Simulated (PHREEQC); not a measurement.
Part of a PHREEQC output (ion-association model, phreeqc.dat) (species under 1e-09 mol/kgw left out):

```
Initial solution 1.

-----------------------------Solution composition------------------------------

	Elements           Molality       Moles

	Cl                2.140e-02   2.140e-02
	Cu(2)             3.100e-03   3.100e-03
	K                 2.200e-03   2.200e-03

----------------------------Description of solution----------------------------

                                       pH  =   1.940      Charge balance
                                       pe  =   4.000
    Specific Conductance (µS/cm,  20°C)  = 5318
                        Density (g/cm³)  =   0.99893
                               Volume (L)  =   1.00213
                        Activity of water  =   0.999
                 Ionic strength (mol/kgw)  =   2.434e-02
                       Mass of water (kg)  =   1.000e+00
                 Total alkalinity (eq/kg)  =  -1.300e-02
                       Temperature (°C)  =  20.00
                  Electrical balance (eq)  =   4.528e-18
 Percent error, 100*(Cat-|An|)/(Cat+|An|)  =   0.00
                               Iterations  =   9
                                  Total H  = 1.110254e+02
                                  Total O  = 5.550622e+01

----------------------------Distribution of species----------------------------

                                               Log       Log       Log    mole V
   Species          Molality    Activity  Molality  Activity     Gamma  cm³/mol

   H+              1.300e-02   1.148e-02    -1.886    -1.940    -0.054      0.00
   H2O             5.551e+01   9.993e-01     1.744    -0.000     0.000     18.05
Cl            2.140e-02
   Cl-             2.132e-02   1.831e-02    -1.671    -1.737    -0.066     18.02
   CuCl+           7.741e-05   6.657e-05    -4.111    -4.177    -0.066      2.14
   CuCl2           6.161e-07   6.195e-07    -6.210    -6.208     0.002     24.79
Cu(2)         3.100e-03
   Cu+2            3.022e-03   1.733e-03    -2.520    -2.761    -0.242    -26.24
   CuCl+           7.741e-05   6.657e-05    -4.111    -4.177    -0.066      2.14
   CuCl2           6.161e-07   6.195e-07    -6.210    -6.208     0.002     24.79
   CuOH+           1.754e-09   1.509e-09    -8.756    -8.821    -0.066     (0)
K             2.200e-03
   K+              2.200e-03   1.887e-03    -2.658    -2.724    -0.067      8.94

------------------------------Saturation indices-------------------------------

  Phase               SI** log IAP   log K(293 K,   1 atm)

  H2(g)           -11.92    -15.01   -3.09  H2
  H2O(g)           -1.63     -0.00    1.63  H2O
  O2(g)           -61.15    -64.01   -2.85  O2
  Sylvite          -5.34     -4.46    0.87  KCl

**For a gas, SI = log10(fugacity). Fugacity = pressure * phi / 1 atm.
  For ideal gases, phi = 1.
```

Question: What share of the Cu does its main species hold, and what mean charge does dissolved Cu carry?

Answer: Cu+2 holds 97 % of the Cu; over all its species the charge per Cu is 1.97.

This is a speciation only: nothing precipitates in the calculation. Species that the database lacks are ignored. Rows of some solids may be left out of the saturation table. The pe isn't typed and stays at its default of 4, so the indices of metals, sulfur and redox gases mean little.
